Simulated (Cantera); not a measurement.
A Cantera script and what it prints.

```python
import numpy as np
import cantera as ct

gas_names = """
    CH4 CS2 H2S
""".split()
cond_names = """
    NiS(b) NiS(a) NiS(L) Ni3S2(I) Ni3S2(II) Ni3S2(L)
""".split()


# ... load() reads the species with a 1 bar reference pressure and builds the phases ...
species = {s.name: s for s in load("nasa_gas.yaml", gas_names) + load("nasa_condensed.yaml", cond_names)}
# Each term lists the table entries of one substance; the one whose range holds T is used.
reactions = {
    'CH4(g) + 12 NiS = CS2(g) + 4 Ni3S2 + 2 H2S(g)':
        [(-1, ['CH4']), (-12, ['NiS(b)', 'NiS(a)', 'NiS(L)']), (1, ['CS2']), (4, ['Ni3S2(I)', 'Ni3S2(II)', 'Ni3S2(L)']), (2, ['H2S'])],
}


def pick(names, T):
    return next(species[n] for n in names if species[n].thermo.min_temp <= T <= species[n].thermo.max_temp)


results = []
for label, terms in reactions.items():
    print(label)
    print("     T/K   dH/kJ  dS/(J/K)   dG/kJ   log10 K")
    for T in [300, 1000, 1200, 1400, 1600, 1800, 2000, 2200, 2400, 2600]:
        used = [(nu, pick(names, T)) for nu, names in terms]
        dH = sum(nu * s.thermo.h(T) for nu, s in used) / 1e6
        dS = sum(nu * s.thermo.s(T) for nu, s in used) / 1e3
        dG = dH - T * dS / 1e3
        logK = -dG * 1e6 / (ct.gas_constant * T * np.log(10))
        results.append((label, T, dH, dS, dG, logK, [s.name for _, s in used]))
        print(f"{T:8g} {dH:8.1f} {dS:8.1f} {dG:8.1f} {logK:8.2f}")
```

Output:

```
CH4(g) + 12 NiS = CS2(g) + 4 Ni3S2 + 2 H2S(g)
     T/K   dH/kJ  dS/(J/K)   dG/kJ   log10 K
     300    339.6    362.7    230.8   -40.19
    1000    498.3    520.6    -22.3     1.16
    1200    587.1    604.1   -137.8     6.00
    1400    214.2    306.0   -214.2     7.99
    1600    198.2    295.4   -274.4     8.96
    1800    182.1    285.9   -332.5     9.65
    2000    165.7    277.2   -388.8    10.15
    2200    149.1    269.3   -443.4    10.53
    2400    132.3    262.0   -496.5    10.81
    2600    115.3    255.2   -548.3    11.01
```

Standard-state values (1 bar) from the NASA 1993 polynomials, evaluated with Cantera. Condensed species are held in their standard states even where they would react or evaporate.
